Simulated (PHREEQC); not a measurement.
PHREEQC input (ion-association model, phreeqc.dat):

```
SOLUTION 1
  temp 25
  units mol/kgw
  pH 7 charge
  Cl 0.0069
  K 0.0069
END
```

Output (species under 1e-08 mol/kgw left out):

```
Initial solution 1.

-----------------------------Solution composition------------------------------

	Elements           Molality       Moles

	Cl                6.900e-03   6.900e-03
	K                 6.900e-03   6.900e-03

----------------------------Description of solution----------------------------

                                       pH  =   6.995      Charge balance
                                       pe  =   4.000
    Specific Conductance (µS/cm,  25°C)  = 973
                        Density (g/cm³)  =   0.99737
                               Volume (L)  =   1.00315
                        Activity of water  =   1.000
                 Ionic strength (mol/kgw)  =   6.900e-03
                       Mass of water (kg)  =   1.000e+00
                 Total alkalinity (eq/kg)  =  -3.937e-19
                       Temperature (°C)  =  25.00
                  Electrical balance (eq)  =   7.370e-14
 Percent error, 100*(Cat-|An|)/(Cat+|An|)  =   0.00
                               Iterations  =   3
                                  Total H  = 1.110124e+02
                                  Total O  = 5.550622e+01

----------------------------Distribution of species----------------------------

                                               Log       Log       Log    mole V
   Species          Molality    Activity  Molality  Activity     Gamma  cm³/mol

   H+              1.094e-07   1.011e-07    -6.961    -6.995    -0.034      0.00
   OH-             1.094e-07   1.001e-07    -6.961    -7.000    -0.039     -4.05
   H2O             5.551e+01   9.998e-01     1.744    -0.000     0.000     18.07
Cl            6.900e-03
   Cl-             6.900e-03   6.316e-03    -2.161    -2.200    -0.038     18.12
K             6.900e-03
   K+              6.900e-03   6.314e-03    -2.161    -2.200    -0.039      9.05

------------------------------Saturation indices-------------------------------

  Phase               SI** log IAP   log K(298 K,   1 atm)

  H2(g)           -22.04    -25.14   -3.10  H2
  H2O(g)           -1.50     -0.00    1.50  H2O
  O2(g)           -39.21    -42.10   -2.89  O2
  Sylvite          -5.30     -4.40    0.90  KCl

**For a gas, SI = log10(fugacity). Fugacity = pressure * phi / 1 atm.
  For ideal gases, phi = 1.
```

Precipitation was switched off in this run. Complexes and solids missing from the database can't appear. Rows of some solids may be left out of the saturation table. The pe isn't typed and stays at its default of 4, so the indices of metals, sulfur and redox gases mean little.
